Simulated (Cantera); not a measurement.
Charge: 1 mol SiC, 4.3 mol CO2, 6.5 mol N2, held at 0.790 bar.

These are equilibrium values from Cantera (NASA tables, ideal gas, pure condensed phases), not measurements of a reactor. Candidate condensed phases: C, Si, SiC, SiO2, Si2N2O, Si3N4; 34 gas species. The tables hold silica as quartz up to 1696 K and as liquid above; real silica turns to tridymite and cristobalite and melts near 1996 K. Kinetics and transport are ignored. All values below are at 1200 °C.

Base state: N2 0.551, CO 0.339, CO2 0.110 (mole fractions); condensed: SiO2(β-quartz).

Question: What changes in the equilibrium state with this change: CO2 from 4.3 to 0.14 mol?

Answer: 
```tsv
species	before	after
N2	0.551	1.000
CO	0.339	6.44e-5
CO2	0.110	<1e-9
SiO2(β-quartz), mol	1.00	0
C(graphite), mol	0	1.14
Si2N2O(s), mol	0	0.280
Si3N4(s), mol	0	0.147
```
N2 is the only nitrogen source here; it is nearly inert below about 1500 K, so the nitride shown seldom forms there in practice. Mutual solubility and eutectic melting of coexisting phases are not modelled.
